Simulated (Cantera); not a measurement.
Cantera run, input and output.

```python
import numpy as np
import cantera as ct

gas = ct.Solution("gri30.yaml")
gas.TPX = 548, 12000, {'C2H6': 1, 'O2': 2.5, 'N2': 7}
flame = ct.FreeFlame(gas, width=0.18)
flame.set_refine_criteria(ratio=3, slope=0.08, curve=0.16)
flame.transport_model = "mixture-averaged"
flame.solve(loglevel=0, auto=True)
z, T = flame.grid, flame.T
thick = (T[-1] - T[0]) / np.gradient(T, z).max()
show = ['C2H6', 'O2', 'HCN', 'C2H', 'O', 'N2O']
print(f"laminar burning velocity  {flame.velocity[0] * 100:.3f} cm/s")
print(f"burnt temperature         {T[-1]:.1f} K")
print(f"thermal thickness         {thick * 1e3:.4f} mm")
print(f"grid points               {len(z)}")
z0 = z[flame.heat_release_rate.argmax()]
print(f"{'z/mm':>9s}{'T/K':>9s}{'u/(m/s)':>9s}" + "".join(f"{s:>11s}" for s in show))
rows = []
for k in (-3, -2, -1.5, -1, -0.5, -0.25, 0, 0.25, 0.5, 1, 2, 4, 8):
    zz = z0 + k * thick
    rows.append([k * thick, np.interp(zz, z, T), np.interp(zz, z, flame.velocity),
                 *(np.interp(zz, z, flame.X[gas.species_index(s)]) for s in show)])
    print(f"{rows[-1][0] * 1e3:9.3f}{rows[-1][1]:9.1f}{rows[-1][2]:9.3f}" + "".join(f"{x:11.3e}" for x in rows[-1][3:]))
```

Output:

```
laminar burning velocity  163.303 cm/s
burnt temperature         2372.3 K
thermal thickness         1.8952 mm
grid points               158
     z/mm      T/K  u/(m/s)       C2H6         O2        HCN        C2H          O        N2O
   -5.685    548.1    1.637  9.503e-02  2.375e-01  1.109e-10  1.507e-25  3.671e-13  3.450e-14
   -3.790    549.6    1.650  9.452e-02  2.361e-01  2.993e-09  3.138e-21  9.288e-11  9.951e-13
   -2.843    557.4    1.685  9.374e-02  2.338e-01  2.298e-08  5.988e-19  2.131e-09  8.012e-12
   -1.895    629.6    1.938  9.024e-02  2.242e-01  3.381e-07  5.319e-15  7.183e-08  1.276e-10
   -0.948   1120.3    3.631  5.964e-02  1.707e-01  5.012e-06  2.243e-09  8.106e-06  2.021e-09
   -0.474   1565.0    5.295  2.061e-02  1.142e-01  1.338e-05  5.762e-07  1.272e-04  5.217e-09
    0.000   1946.5    6.779  1.159e-03  5.900e-02  2.814e-05  1.193e-05  7.229e-04  8.731e-09
    0.474   2148.2    7.538  7.706e-06  2.636e-02  3.840e-05  1.853e-05  1.460e-03  9.706e-09
    0.948   2219.3    7.787  2.399e-08  1.192e-02  3.447e-05  7.211e-06  1.895e-03  1.026e-08
    1.895   2247.7    7.859  9.449e-12  4.004e-03  1.681e-05  3.419e-07  2.104e-03  9.327e-09
    3.790   2255.9    7.864  7.454e-17  2.517e-03  3.320e-06  1.022e-09  2.039e-03  7.355e-09
    7.581   2261.9    7.877  1.171e-22  2.348e-03  2.110e-07  3.875e-13  1.956e-03  6.965e-09
   15.161   2271.3    7.904  2.434e-27  2.207e-03  2.872e-09  1.026e-17  1.834e-03  7.250e-09
```

Model: GRI-Mech 3.0 (53 species, 325 reactions), integrated in Cantera. Burning velocities carry a grid error of a few per cent, more on coarse grids.
